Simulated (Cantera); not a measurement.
Mixture: C₂H₄ : O₂ : N₂ = 1 : 5.26 : 19.8 (molar parts), at 27800 Torr, adiabatic and at constant pressure. Ignition delay is the time to a rise of 400 K.

Cantera simulation using GRI-Mech 3.0 (53 species, 325 reactions); the numbers are that mechanism's predictions, not measurements. GRI-Mech 3.0 was tuned for natural gas; its chemistry of ethylene as a main component is partial and can be far from experiment. The pressure lies above the range GRI-Mech 3.0 was tuned for (to about 10 atm).

Q: What does this change do: constant volume in place of constant pressure?

A: 
```csv
quantity,before,after
delay at 1200 K,1.06 ms,1.06 ms
delay at 1400 K,28.7 µs,28.0 µs
delay at 1600 K,2.12 µs,1.97 µs
delay at 1800 K,0.666 µs,0.605 µs
delay at 2000 K,0.339 µs,0.306 µs
apparent activation energy between 1900 and 2100 K,94 kJ/mol,95 kJ/mol
```
